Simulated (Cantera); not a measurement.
Input (Python, Cantera) and output of one run.

```python
import numpy as np
import cantera as ct

gas_names = """
    C CN CO CO2 C2 CCN CNC C2N2 C2O C3 C3O2 C4 C4N2 C5 N NCO NO NO2 NO3 N2 N2O O O2 O3 Si SiC SiC2 SiN
    SiO SiO2 Si2 Si2C Si2N Si3
""".split()
cond_names = """
    C(gr) Si(cr) Si(L) SiC(b) SiO2(Lqz) SiO2(hqz) SiO2(L) Si2N2O(s) Si3N4(a)
""".split()


# ... load() reads the species with a 1 bar reference pressure and builds the phases ...
atoms = {
    'SiC': {'Si': 1, 'C': 1},
    'CO2': {'C': 1, 'O': 2},
    'N2': {'N': 2},
}
top_T = {'C(gr)': 4500, 'SiC(b)': 3050, 'Si2N2O(s)': 2100, 'Si3N4(a)': 2400}  # K; cautious upper limits of use, not melting points


# ... equilibrate(T, P, feed) seeds the gas with the atoms and calls Mixture.equilibrate('TP', solver="vcs", rtol=1e-11, max_steps=5000) ...
results = []
feed = {'SiC': 1, 'CO2': 0.24, 'N2': 1.7}  # mol
T = 1100  # K
for P in [0.1, 0.75, 5.6, 42, 320, 2400, 18000, 130000, 1000000]:
    mix = equilibrate(T, P, feed)
    results.append((T, P, feed, dict(zip(mix.species_names, mix.species_moles))))

top = {s: max(r[3][s] / sum(r[3][g] for g in gas_names) for r in results) for s in gas_names}
cols = sorted((s for s in top if top[s] > 1e-06), key=lambda s: -top[s])[:7]
seen = [c for c in cond_names if any(r[3].get(c, 0) > 1e-12 for r in results)]
print("log10 of partial pressures in bar; condensed amounts in mol")
print(f"{'P/Pa':>10s}" + "".join(f"{s[:9]:>10s}" for s in cols + seen))
for T, P, feed, n in results:
    ng = sum(n[g] for g in gas_names)
    print(f"{P:10.4g}" + "".join(f"{np.log10(max(n[s] / ng * P / 1e5, 1e-99)):10.3f}" for s in cols)
          + "".join(f"{n.get(c, 0):10.4g}" for c in seen))
```

Output:

```
log10 of partial pressures in bar; condensed amounts in mol
      P/Pa        N2        CO       SiO     C(gr)    SiC(b) Si2N2O(s)  Si3N4(a)
       0.1    -6.003    -8.108   -11.814     1.171   0.05935    0.4703         0
      0.75    -5.125    -8.986   -12.693     1.199   0.04034    0.4798         0
       5.6    -4.252    -9.630   -13.452      1.24         0      0.48   0.01334
        42    -3.377    -9.339   -13.743      1.24         0      0.48   0.01333
       320    -2.495    -9.045   -14.037      1.24         0      0.48   0.01333
      2400    -1.620    -8.753   -14.329      1.24         0      0.48   0.01333
   1.8e+04    -0.745    -8.461   -14.621      1.24         0      0.48   0.01333
   1.3e+05     0.114    -8.175   -14.907      1.24         0      0.48   0.01333
     1e+06     1.000    -7.880   -15.202      1.24         0      0.48   0.01333
```

Method: chemical equilibrium by Gibbs-energy minimisation in Cantera with the NASA 1993 tables (ideal gas, pure condensed phases). N2 is the only nitrogen source here; it is nearly inert below about 1500 K, so the nitride shown seldom forms there in practice. Mutual solubility and eutectic melting of coexisting phases are not modelled.
